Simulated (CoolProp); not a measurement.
Model: reference Helmholtz-energy equation of state, Akasaka 2012, in CoolProp.

Task: Give the vapour pressure (kPa), vapour density (kg/m³), liquid cp (kJ/(kg K)) of saturated CF3OCH3 (HFE-143m) at 285.6 K.

Result: 
| T (K) | p (kPa) | vapour density (kg/m³) | liquid cp (kJ/(kg K)) |
|---|---|---|---|
| 285.6 | 391 | 18.7 | 1.43 |
